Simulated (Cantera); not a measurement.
A closed system holds: 1 mol TiO₂, 11 mol CO, 0.26 mol N₂, held at 2575 K and 170 Pa.

These are equilibrium values from Cantera (NASA tables, ideal gas, pure condensed phases), not measurements of a reactor. Rates play no part.

```json
[
 {"species": "N₂", "before": "0.0208", "after": "0.515"},
 {"species": "CO", "before": "0.871", "after": "0.430"},
 {"species": "TiO₂", "before": "0.0529", "after": "0.0236"},
 {"species": "CO₂", "before": "0.0150", "after": "0.00575"},
 {"species": "TiO", "before": "0.0276", "after": "0.0159"},
 {"species": "O", "before": "0.0114", "after": "0.00884"},
 {"species": "NO", "before": "0.000210", "after": "0.000809"},
 {"species": "O₂", "before": "0.000515", "after": "0.000309"},
 {"species": "Ti", "before": "5.37e-5", "after": "4.00e-5"}
]
```
Gas species are given as mole fractions.

Task: Which change was made?
A) pressure from 170 Pa to 13300 Pa
B) N₂ from 0.26 to 13 mol
C) temperature from 2575 K to 1775 K
D) CO from 11 to 1.6 mol

Result: B, N₂ from 0.26 to 13 mol
